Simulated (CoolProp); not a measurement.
CF3OCH3 (HFE-143m) along the isotherm 420 K: fugacity coefficient from the reference equation and from simpler models built on Tc = 377.9 K, pc = 36.45 bar, ω = 0.289; each cubic takes its own stable root.

Computed with CoolProp (reference Helmholtz-energy equation of state, Akasaka 2012).

```
p (bar)          phase  reference  van der Waals  Redlich-Kwong  Soave-Redlich-Kwong  Peng-Robinson
-------  -------------  ---------  -------------  -------------  -------------------  -------------
7.2                gas     0.9507         0.9550         0.9512               0.9543         0.9479
14.4               gas        [?]         0.9103         0.9035               0.9097         0.8977
21.6               gas     0.8558         0.8659         0.8568               0.8661         0.8494
28.8               gas     0.8101            [?]         0.8111               0.8236         0.8029
36                 gas     0.7654         0.7768         0.7662               0.7821         0.7581
43.2     supercritical     0.7218            [?]         0.7220               0.7416         0.7151
50.4     supercritical     0.6792         0.6846         0.6786               0.7023         0.6739
57.6     supercritical     0.6380         0.6386         0.6366                  [?]         0.6350
64.8     supercritical     0.5993         0.5985            [?]               0.6293         0.5991
72       supercritical     0.5642         0.5652         0.5643               0.5976         0.5670
```

Task: Some entries are withheld; supply them.

Result: 
- 14.4, reference: 0.9026
- 28.8, van der Waals: 0.8215
- 43.2, van der Waals: 0.7314
- 57.6, Soave-Redlich-Kwong: 0.6645
- 64.8, Redlich-Kwong: 0.5981
